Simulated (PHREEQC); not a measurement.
Consider water at 25 °C with 0.0011 mol/kgw Na2SiO3, 0.0015 mol/kgw NaBr and 0.00014 mol/kgw NaAsO2. Closed to the air; pH follows from the charge balance.

The numbers come from PHREEQC with the ion-association model, wateq4f.dat.

Task: Give the saturation index SI = log(IAP/K) of SiO2(a) (SiO2), Chalcedony (SiO2), before anything precipitates. Which could form?

Result: SiO2(a) -1.51; Chalcedony -0.67. All of them are undersaturated. (pH 11.03.)
